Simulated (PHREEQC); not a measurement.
**Arsenic or selenium liquor**

Dissolve 0.0054 mol H3AsO3, 0.013 mol NaOH and 0.05 mol NaCl per kg of water at 15 °C. Closed to the air; pH follows from the charge balance.

Model: ion-association model, wateq4f.dat, run in PHREEQC.

No solid was allowed to form.

Problem. Estimate the pH.

Solution. pH 12.13.
